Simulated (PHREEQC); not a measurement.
0.52 g of hydrous ferric oxide (600 m²/g; 0.2 weak and 0.005 strong sites per Fe, Dzombak-Morel constants, diffuse double layer) in 1 kg of water with 0.005 mol/kgw of an inert sodium salt and 0.0026 mmol/kgw MnCl2, 0.8 mmol/kgw MgCl2 and 0.69 mmol/kgw SrCl2, at 25 °C; the pH is set by adding NaOH or the inert anion's acid. No oxygen is let in. The system is closed to CO2. Precipitation was switched off in this run.

The series has 17 steps of pH, from 4 to 12.

The numbers come from PHREEQC with the ion-association model, wateq4f.dat.

Question: Near which pH is half of the Mn sorbed, and on which side is more sorbed?

Answer: Near pH 6.6, with more sorbed at higher pH.

Question: Near which pH is half of the Mg sorbed, and on which side is more sorbed?

Answer: Near pH 8.7, with more sorbed at higher pH.

Along this series the solution becomes supersaturated in solids that the run did not let form, among them Brucite.
